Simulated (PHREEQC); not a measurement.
Predominance of Fe at 25 °C: total Fe 1e-06 mol/kgw, in an inert sodium salt; pH is set by adding NaOH or an inert acid, and the ionic strength runs from 0.0010 to 0.14 mol/kgw over the map. No CO2 enters from the air. The second axis is pe, inside the stability field of water, with full redox equilibrium. Only these solids could form: Hematite, Magnetite.  Each point names the form that holds most of the Fe.

Computed with PHREEQC (ion-association model, wateq4f.dat).

Q: Which form predominates at each of these points? (1) pH 11, pe -9 (Eh -0.53 V); (2) pH 4, pe 0 (Eh 0.00 V); (3) pH 13, pe -11 (Eh -0.65 V); (4) pH 10, pe -2 (Eh -0.12 V); (5) pH 3, pe 5 (Eh 0.30 V); (6) pH 12, pe -1 (Eh -0.06 V).

A: (1) Magnetite (solid); (2) Fe+2; (3) Magnetite (solid); (4) Hematite (solid); (5) Fe+2; (6) Hematite (solid).

Phases and species missing from the database can't appear, and slow reactions may keep a real system off this map.  Solid Fe(OH)2 and iron metal are not in the database.
